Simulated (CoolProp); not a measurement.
The fluid at 298.15 K and 0.231 MPa expands adiabatically to 0.0288 MPa with isentropic efficiency 0.85. The same conditions are run with several fluids, on thermodynamics alone (safety and materials aside).

Computed with CoolProp (reference Helmholtz-energy equation of state of each fluid (isobutane: Bücker 2006; R115: Lemmon 2016; CH3F (R41): Lemmon 2006; CF3OCH3 (HFE-143m): Akasaka 2012)).

```tsv
fluid	work (kJ/kg)	final temperature (K)	final density (kg/m³)
isobutane	66.1	251.1	0.812
R115	25.5	258.1	2.09
CH3F (R41)	100	199.1	0.598
CF3OCH3 (HFE-143m)	38.3	249.2	1.41
```
